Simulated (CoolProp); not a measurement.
Vapour-liquid equilibrium of R125 (1) + CF3OCH3 (HFE-143m) (2) at 9.21 bar; x and y are mole fractions of (1).

Computed with CoolProp (multi-fluid Helmholtz-energy mixture model, Lemmon 2005 and Akasaka 2012; pair parameters Bell 2016).

Problem. Give the bubble temperature and the first vapour's composition at x = 0.425, 0.725, 0.875. Is there an azeotrope?

Solution. x = 0.425: 299.6 K, y = 0.591; x = 0.725: 290.6 K, y = 0.843; x = 0.875: 286.6 K, y = 0.935. No azeotrope shows between x = 0.05 and 0.95.

The pair parameters rest on a limited set of measurements; away from them the model extrapolates.
